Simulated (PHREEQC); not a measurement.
Part of a PHREEQC output (ion-association model, phreeqc.dat) (species under 1e-09 mol/kgw left out):

```
Initial solution 1.

-----------------------------Solution composition------------------------------

	Elements           Molality       Moles

	C(4)              3.500e-02   3.500e-02
	K                 7.000e-02   7.000e-02
	Tma               1.400e-03   1.400e-03

----------------------------Description of solution----------------------------

                                       pH  =  11.477      Charge balance
                                       pe  =   4.000
    Specific Conductance (µS/cm,  20°C)  = 7218
                        Density (g/cm³)  =   1.00268
                               Volume (L)  =   1.00230
                        Activity of water  =   0.998
                 Ionic strength (mol/kgw)  =   1.051e-01
                       Mass of water (kg)  =   1.000e+00
                 Total alkalinity (eq/kg)  =   7.140e-02
                       Total CO2 (mol/kg)  =   3.500e-02
                       Temperature (°C)  =  20.00
                  Electrical balance (eq)  =  -3.469e-10
 Percent error, 100*(Cat-|An|)/(Cat+|An|)  =  -0.00
                               Iterations  =   8
                                  Total H  = 1.110164e+02
                                  Total O  = 5.561392e+01

----------------------------Distribution of species----------------------------

                                               Log       Log       Log    mole V
   Species          Molality    Activity  Molality  Activity     Gamma  cm³/mol

   OH-             2.699e-03   2.050e-03    -2.569    -2.688    -0.120     -3.95
   H2O             5.551e+01   9.981e-01     1.744    -0.001     0.000     18.05
C(4)          3.500e-02
   CO3-2           3.370e-02   1.291e-02    -1.472    -1.889    -0.417     -4.61
   HCO3-           1.299e-03   1.022e-03    -2.886    -2.991    -0.104     24.80
   CO2             8.026e-09   8.222e-09    -8.096    -8.085     0.011     34.19
K             7.000e-02
   K+              7.000e-02   5.335e-02    -1.155    -1.273    -0.118      9.07
Tma           1.400e-03
   Tma+            1.400e-03   1.074e-03    -2.854    -2.969    -0.115     (0)

------------------------------Saturation indices-------------------------------

  Phase               SI** log IAP   log K(293 K,   1 atm)

  CO2(g)           -6.68     -8.08   -1.41  CO2
  H2(g)           -30.99    -34.08   -3.09  H2
  H2O(g)           -1.63     -0.00    1.63  H2O
  O2(g)           -23.00    -25.86   -2.85  O2

**For a gas, SI = log10(fugacity). Fugacity = pressure * phi / 1 atm.
  For ideal gases, phi = 1.
```

What share of the C does its main species hold, and what mean charge does dissolved C carry?

CO3-2 holds 96 % of the C; over all its species the charge per C is -1.96.

This is a speciation only: nothing precipitates in the calculation. Complexes and solids missing from the database can't appear. (CH3)4N+ isn't in the database: it is added as a free cation with an ion size of 4 Å. Rows of some solids may be left out of the saturation table. The pe isn't typed and stays at its default of 4, so the indices of metals, sulfur and redox gases mean little.
